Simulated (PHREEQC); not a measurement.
PHREEQC input (ion-association model, phreeqc.dat):

```
SOLUTION 1
  temp 35
  units mmol/kgw
  pH 7 charge
  S(6) 5.8
  Mn(2) 5.8
  Cl 1.76
  Zn 0.76
  Na 0.24
END
```

Output (species under 1e-10 mol/kgw left out):

```
Initial solution 1.

-----------------------------Solution composition------------------------------

	Elements           Molality       Moles

	Cl                1.760e-03   1.760e-03
	Mn(2)             5.800e-03   5.800e-03
	Na                2.400e-04   2.400e-04
	S(6)              5.800e-03   5.800e-03
	Zn                7.600e-04   7.600e-04

----------------------------Description of solution----------------------------

                                       pH  =   6.070      Charge balance
                                       pe  =   4.000
    Specific Conductance (µS/cm,  35°C)  = 1382
                        Density (g/cm³)  =   0.99499
                               Volume (L)  =   1.00604
                        Activity of water  =   1.000
                 Ionic strength (mol/kgw)  =   1.939e-02
                       Mass of water (kg)  =   1.000e+00
                 Total alkalinity (eq/kg)  =   2.790e-13
                       Temperature (°C)  =  35.00
                  Electrical balance (eq)  =   7.719e-12
 Percent error, 100*(Cat-|An|)/(Cat+|An|)  =   0.00
                               Iterations  =   4
                                  Total H  = 1.110124e+02
                                  Total O  = 5.552942e+01

----------------------------Distribution of species----------------------------

                                               Log       Log       Log    mole V
   Species          Molality    Activity  Molality  Activity     Gamma  cm³/mol

   H+              9.570e-07   8.507e-07    -6.019    -6.070    -0.051      0.00
   OH-             2.836e-08   2.458e-08    -7.547    -7.609    -0.062     -3.71
   H2O             5.551e+01   9.998e-01     1.744    -0.000     0.000     18.12
Cl            1.760e-03
   Cl-             1.739e-03   1.509e-03    -2.760    -2.821    -0.062     18.37
   MnCl+           1.844e-05   1.610e-05    -4.734    -4.793    -0.059     -1.02
   ZnCl+           2.302e-06   2.000e-06    -5.638    -5.699    -0.061     -5.31
   ZnOHCl          1.879e-08   1.887e-08    -7.726    -7.724     0.002     (0)
   MnCl2           1.056e-08   1.061e-08    -7.976    -7.974     0.002     75.17
   ZnCl2           3.271e-09   3.286e-09    -8.485    -8.483     0.002     84.94
Mn(2)         5.800e-03
   Mn+2            4.414e-03   2.620e-03    -2.355    -2.582    -0.227    -19.33
   MnSO4           1.367e-03   1.373e-03    -2.864    -2.862     0.002     18.68
   MnCl+           1.844e-05   1.610e-05    -4.734    -4.793    -0.059     -1.02
   MnOH+           1.994e-07   1.741e-07    -6.700    -6.759    -0.059     (0)
   MnCl2           1.056e-08   1.061e-08    -7.976    -7.974     0.002     75.17
Na            2.400e-04
   Na+             2.369e-04   2.067e-04    -3.625    -3.685    -0.059     -0.87
   NaSO4-          3.084e-06   2.699e-06    -5.511    -5.569    -0.058     14.28
S(6)          5.800e-03
   SO4-2           4.219e-03   2.451e-03    -2.375    -2.611    -0.236     15.93
   MnSO4           1.367e-03   1.373e-03    -2.864    -2.862     0.002     18.68
   ZnSO4           1.980e-04   1.989e-04    -3.703    -3.701     0.002     20.32
   Zn(SO4)2-2      6.417e-06   3.678e-06    -5.193    -5.434    -0.242     -5.24
   NaSO4-          3.084e-06   2.699e-06    -5.511    -5.569    -0.058     14.28
   HSO4-           2.922e-07   2.543e-07    -6.534    -6.595    -0.060     40.93
Zn            7.600e-04
   Zn+2            5.522e-04   3.214e-04    -3.258    -3.493    -0.235    -25.66
   ZnSO4           1.980e-04   1.989e-04    -3.703    -3.701     0.002     20.32
   Zn(SO4)2-2      6.417e-06   3.678e-06    -5.193    -5.434    -0.242     -5.24
   ZnCl+           2.302e-06   2.000e-06    -5.638    -5.699    -0.061     -5.31
   ZnOH+           9.916e-07   8.627e-07    -6.004    -6.064    -0.060     (0)
   ZnOHCl          1.879e-08   1.887e-08    -7.726    -7.724     0.002     (0)
   Zn(OH)2         5.563e-09   5.588e-09    -8.255    -8.253     0.002     (0)
   ZnCl2           3.271e-09   3.286e-09    -8.485    -8.483     0.002     84.94

------------------------------Saturation indices-------------------------------

  Phase               SI** log IAP   log K(308 K,   1 atm)

  H2(g)           -20.21    -23.33   -3.12  H2
  H2O(g)           -1.26     -0.00    1.26  H2O
  Halite           -8.08     -6.51    1.58  NaCl
  Hausmannite      -9.82     48.82   58.64  Mn3O4
  Manganite        -5.71     19.63   25.34  MnOOH
  O2(g)           -39.64    -42.59   -2.96  O2
  Pyrochroite      -5.64      9.56   15.20  Mn(OH)2
  Pyrolusite      -10.13     29.70   39.83  MnO2:H2O
  Zn(OH)2(e)       -2.85      8.65   11.50  Zn(OH)2

**For a gas, SI = log10(fugacity). Fugacity = pressure * phi / 1 atm.
  For ideal gases, phi = 1.
```

No solid was allowed to form. Rows of some solids may be left out of the saturation table. The pe isn't typed and stays at its default of 4, so the indices of metals, sulfur and redox gases mean little. Solids whose constants lack an enthalpy keep their 25 °C log K in the table.
